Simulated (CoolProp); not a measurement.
A single-stage vapour-compression cycle with the fluid: evaporating at 313.15 K (dew point), condensing at 370.15 K (bubble point), superheat 8 K, subcooling 0 K, compressor efficiency 0.7, no pressure losses. The same conditions are run with several fluids, on thermodynamics alone (safety and materials aside).

Values from CoolProp's reference Helmholtz-energy equation of state of each fluid (diethyl ether: Thol 2014; ethanol: Schroeder 2014; isopentane: Lemmon 2006; R1336mzz(E): Akasaka 2023; dimethyl ether: Wu 2011; c-C4F8 (RC318): Platzer 1990). The equations of Platzer and Polt are older, rougher fits.

**Question.** Rank diethyl ether, ethanol, isopentane, R1336mzz(E), dimethyl ether, c-C4F8 (RC318) by cooling COP, highest first.

**Answer.** ethanol (3.31), diethyl ether (2.83), isopentane (2.74), dimethyl ether (2.57), R1336mzz(E) (2.26), c-C4F8 (RC318) (1.57)

```csv
fluid,pressure ratio,discharge temperature (K),refrigerating effect (kJ/kg),volumetric capacity (kJ/m³)
diethyl ether,4.97,374.3,224,803
ethanol,11.3,456.1,754,235
isopentane,4.47,370.2,204,881
R1336mzz(E),4.41,373.9,66.3,1440
dimethyl ether,3.50,398.0,231,4120
c-C4F8 (RC318),3.92,370.2,31.6,1330
```

The compression ends wet for: isopentane; c-C4F8 (RC318).
